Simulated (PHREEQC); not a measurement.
Part of a PHREEQC output (ion-association model, wateq4f.dat) (species under 1e-09 mol/kgw left out):

```
Initial solution 1.

-----------------------------Solution composition------------------------------

	Elements           Molality       Moles

	N(5)              2.340e-03   2.340e-03
	P                 1.400e-02   1.400e-02
	S(6)              1.300e-03   1.300e-03
	Zn                1.300e-03   1.300e-03

----------------------------Description of solution----------------------------

                                       pH  =   2.092      Charge balance
                                       pe  =   4.000
                        Activity of water  =   1.000
                 Ionic strength (mol/kgw)  =   1.337e-02
                       Mass of water (kg)  =   1.000e+00
                 Total alkalinity (eq/kg)  =  -1.634e-02
                       Temperature (°C)  =  20.00
                  Electrical balance (eq)  =  -1.069e-15
 Percent error, 100*(Cat-|An|)/(Cat+|An|)  =  -0.00
                               Iterations  =   9
                                  Total H  = 1.110568e+02
                                  Total O  = 5.557444e+01

----------------------------Distribution of species----------------------------

                                               Log       Log       Log    mole V
   Species          Molality    Activity  Molality  Activity     Gamma  cm³/mol

   H+              8.939e-03   8.085e-03    -2.049    -2.092    -0.044      0.00
   H2O             5.551e+01   9.995e-01     1.744    -0.000     0.000     18.05
N(5)          2.340e-03
   NO3-            2.340e-03   2.073e-03    -2.631    -2.683    -0.053     (0)
P             1.400e-02
   H2PO4-          7.004e-03   6.263e-03    -2.155    -2.203    -0.049     (0)
   H3PO4           6.996e-03   7.017e-03    -2.155    -2.154     0.001     (0)
   HPO4-2          7.352e-08   4.674e-08    -7.134    -7.330    -0.197     (0)
S(6)          1.300e-03
   SO4-2           8.044e-04   5.108e-04    -3.095    -3.292    -0.197     (0)
   HSO4-           4.048e-04   3.608e-04    -3.393    -3.443    -0.050     (0)
   ZnSO4           8.954e-05   8.982e-05    -4.048    -4.047     0.001     (0)
   Zn(SO4)2-2      6.169e-07   3.878e-07    -6.210    -6.411    -0.202     (0)
Zn            1.300e-03
   Zn+2            1.210e-03   7.800e-04    -2.917    -3.108    -0.191     (0)
   ZnSO4           8.954e-05   8.982e-05    -4.048    -4.047     0.001     (0)
   Zn(SO4)2-2      6.169e-07   3.878e-07    -6.210    -6.411    -0.202     (0)

------------------------------Saturation indices-------------------------------

  Phase               SI** log IAP   log K(293 K,   1 atm)

  Bianchite        -4.64     -6.40   -1.76  ZnSO4:6H2O
  Goslarite        -4.40     -6.40   -2.00  ZnSO4:7H2O
  H2(g)           -12.18    -15.31   -3.13  H2
  H2O(g)           -1.64     -0.00    1.64  H2O
  O2(g)           -60.54    -63.40   -2.85  O2
  Zincite(c)      -10.34      1.08   11.41  ZnO
  Zincosite        -9.65     -6.40    3.25  ZnSO4
  Zn(NO3)2:6H2O   -11.85     -8.48    3.37  Zn(NO3)2:6H2O
  Zn(OH)2-a       -11.37      1.08   12.45  Zn(OH)2
  Zn(OH)2-b       -10.67      1.08   11.75  Zn(OH)2
  Zn(OH)2-c       -11.12      1.08   12.20  Zn(OH)2
  Zn(OH)2-e       -10.42      1.08   11.50  Zn(OH)2
  Zn(OH)2-g       -10.63      1.08   11.71  Zn(OH)2
  Zn2(OH)2SO4     -12.82     -5.32    7.50  Zn2(OH)2SO4
  Zn3(PO4)2:4w    -12.54    -44.58  -32.04  Zn3(PO4)2:4H2O
  Zn3O(SO4)2      -31.52    -11.72   19.80  ZnO:2ZnSO4
  Zn4(OH)6SO4     -31.57     -3.17   28.40  Zn4(OH)6SO4
  ZnMetal         -37.32    -11.11   26.22  Zn
  ZnO(a)          -10.23      1.08   11.31  ZnO
  ZnSO4:H2O        -5.96     -6.40   -0.44  ZnSO4:H2O

**For a gas, SI = log10(fugacity). Fugacity = pressure * phi / 1 atm.
  For ideal gases, phi = 1.
```

Problem. What share of the S does its main species hold, and what mean charge does dissolved S carry?

Solution. SO4-2 holds 62 % of the S; over all its species the charge per S is -1.55.

No solid was allowed to form. Complexes and solids missing from the database can't appear. H3PO4, which wateq4f.dat lacks, is added to it with the constant of phreeqc.dat. The database has no phosphate complexes of Zn. Rows of some solids may be left out of the saturation table. The pe isn't typed and stays at its default of 4, so the indices of metals, sulfur and redox gases mean little.
